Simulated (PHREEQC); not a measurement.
## Acid mine or pickling water: speciation

Synthetic water in mg/L, 5 °C, pH 2.6, pe 10.4: Na 70.6; K 23.9; Ca 117; Mg 165; Cl 35.3; S(6) as SO4 1980; Fe(3) 322.

Valence states are taken as typed.

Computed with PHREEQC (ion-association model, phreeqc.dat).

Question: Give the saturation index SI = log(IAP/K) of Hematite (Fe2O3), Jarosite-K (KFe3(SO4)2(OH)6), Goethite (FeOOH), Gypsum (CaSO4:2H2O), before anything precipitates. Which could form?

Answer: Hematite +10.02; Jarosite-K +3.38; Goethite +4.06; Gypsum -0.65. Supersaturated: Hematite, Jarosite-K, Goethite. (pH 2.60.)

Away from 25 °C the constants follow the database's enthalpies or fits; those with neither stay at their 25 °C values.

A positive SI says that a solid can form, not how fast.
